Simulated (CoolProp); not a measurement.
The fluid at 298.15 K and 0.104 MPa (gas) is heated at constant pressure to 352.4 K. The same conditions are run with several fluids, on thermodynamics alone (safety and materials aside).

Model: reference Helmholtz-energy equation of state of each fluid (R1234ze(Z): Akasaka 2019; ethane: Bücker 2006; sulfur hexafluoride: Guder 2009; R1123: Akasaka 2020; R410A: Lemmon 2003), in CoolProp. Blends and air are pseudo-pure fits.

```json
[
 {"fluid": "R1234ze(Z)", "heat (kJ/kg)": "?", "final density (kg/m³)": "4.14"},
 {"fluid": "ethane", "heat (kJ/kg)": "101", "final density (kg/m³)": "?"},
 {"fluid": "sulfur hexafluoride", "heat (kJ/kg)": "38.5", "final density (kg/m³)": "5.22"},
 {"fluid": "R1123", "heat (kJ/kg)": "48.5", "final density (kg/m³)": "2.93"},
 {"fluid": "R410A", "heat (kJ/kg)": "46.6", "final density (kg/m³)": "?"}
]
```

Q: What belongs in the gaps?

A: 
- R1234ze(Z), heat (kJ/kg): 48.8
- ethane, final density (kg/m³): 1.07
- R410A, final density (kg/m³): 2.60
